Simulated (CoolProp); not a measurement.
The fluid at 293.15 K and 8.95 MPa flows at 0.63 m/s in a round tube of 100 mm bore and 0.25 µm roughness, fully developed (64/Re and Nu = 3.66 if laminar; Colebrook and Gnielinski if turbulent). The same conditions are run with several fluids, on thermodynamics alone (safety and materials aside).

Model: reference Helmholtz-energy equation of state of each fluid (methanol: de Reuck 1993; ethanol: Schroeder 2014; n-heptane: Span 2003; CH2F2 (R32): Tillner-Roth 1997; R1234yf: Lemmon 2022), in CoolProp.

Q: Rank methanol, ethanol, n-heptane, CH2F2 (R32), R1234yf by Reynolds number, highest first.

A: CH2F2 (R32) (477000), R1234yf (391000), n-heptane (96400), methanol (81700), ethanol (39900)

| fluid | Darcy friction factor | pressure drop (Pa/m) | heat-transfer coefficient (W/(m² K)) | mass flow (kg/h) |
|---|---|---|---|---|
| methanol | 0.0188 | 29.8 | 1060 | 14200 |
| ethanol | 0.0220 | 34.8 | 660 | 14200 |
| n-heptane | 0.0181 | 24.9 | 778 | 12300 |
| CH2F2 (R32) | 0.0133 | 26.9 | 1560 | 18100 |
| R1234yf | 0.0138 | 31.6 | 977 | 20600 |

Transport values come from each fluid's own correlations; those of CH2F2 (R32), R1234yf are estimates that may be off by 10 % or more.
